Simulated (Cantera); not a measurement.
An adiabatic, constant-volume homogeneous reactor starts with C₂H₄ : O₂ : N₂ = 1 : 1.67 : 9 (molar parts), equivalence ratio 1.8, at 1650 K and 11.0 bar. Integrator tolerance rtol = 1e-08.

Model: GRI-Mech 3.0 (53 species, 325 reactions), integrated in Cantera. GRI-Mech 3.0 was tuned for natural gas; its chemistry of ethylene as a main component is partial and can be far from experiment. Above 3000 K some thermodynamic fits are extrapolated.

### Question
What does this change do: pressure from 11.0 bar to 29.0 bar?

### Answer
```
quantity                                                              before                                      after
---------------------------------  -----------------------------------------  -----------------------------------------
time of steepest temperature rise                                    2.45 µs                                    1.25 µs
temperature at 1.00 s                                                 3106 K                                     3152 K
equilibrium temperature                                               3106 K                                     3152 K
x(C₂H₄) at 1.00 s                      <1e-12 (gas-phase equilibrium <1e-12)      <1e-12 (gas-phase equilibrium <1e-12)
x(O₂) at 1.00 s                    0.000212 (gas-phase equilibrium 0.000212)  0.000110 (gas-phase equilibrium 0.000110)
x(H) at 1.00 s                         0.0118 (gas-phase equilibrium 0.0118)    0.00828 (gas-phase equilibrium 0.00828)
x(NO) at 1.00 s                      0.00161 (gas-phase equilibrium 0.00161)    0.00122 (gas-phase equilibrium 0.00122)
x(O) at 1.00 s                     0.000488 (gas-phase equilibrium 0.000488)  0.000248 (gas-phase equilibrium 0.000248)
```
The pressure lies above the range GRI-Mech 3.0 was tuned for (to about 10 atm).

### Question
What does this change do: C2H4 1 to 0.49 parts?

### Answer
```csv
quantity,before,after
time of steepest temperature rise,2.45 µs,2.90 µs
temperature at 1.00 s,3106 K,3023 K
equilibrium temperature,3106 K,3023 K
x(C₂H₄) at 1.00 s,<1e-12 (gas-phase equilibrium <1e-12),<1e-12 (gas-phase equilibrium <1e-12)
x(O₂) at 1.00 s,0.000212 (gas-phase equilibrium 0.000212),0.0224 (gas-phase equilibrium 0.0224)
x(H) at 1.00 s,0.0118 (gas-phase equilibrium 0.0118),0.00271 (gas-phase equilibrium 0.00271)
x(NO) at 1.00 s,0.00161 (gas-phase equilibrium 0.00161),0.0160 (gas-phase equilibrium 0.0160)
x(O) at 1.00 s,0.000488 (gas-phase equilibrium 0.000488),0.00406 (gas-phase equilibrium 0.00406)
```

### Question
What does this change do: N2 9 to 17 parts?

### Answer
```
quantity                                                              before                                      after
---------------------------------  -----------------------------------------  -----------------------------------------
time of steepest temperature rise                                    2.45 µs                                    3.68 µs
temperature at 1.00 s                                                 3106 K                                     2659 K
equilibrium temperature                                               3106 K                                     2659 K
x(C₂H₄) at 1.00 s                      <1e-12 (gas-phase equilibrium <1e-12)      <1e-12 (gas-phase equilibrium <1e-12)
x(O₂) at 1.00 s                    0.000212 (gas-phase equilibrium 0.000212)    9.91e-6 (gas-phase equilibrium 9.91e-6)
x(H) at 1.00 s                         0.0118 (gas-phase equilibrium 0.0118)    0.00237 (gas-phase equilibrium 0.00237)
x(NO) at 1.00 s                      0.00161 (gas-phase equilibrium 0.00161)  0.000209 (gas-phase equilibrium 0.000209)
x(O) at 1.00 s                     0.000488 (gas-phase equilibrium 0.000488)    2.21e-5 (gas-phase equilibrium 2.21e-5)
```
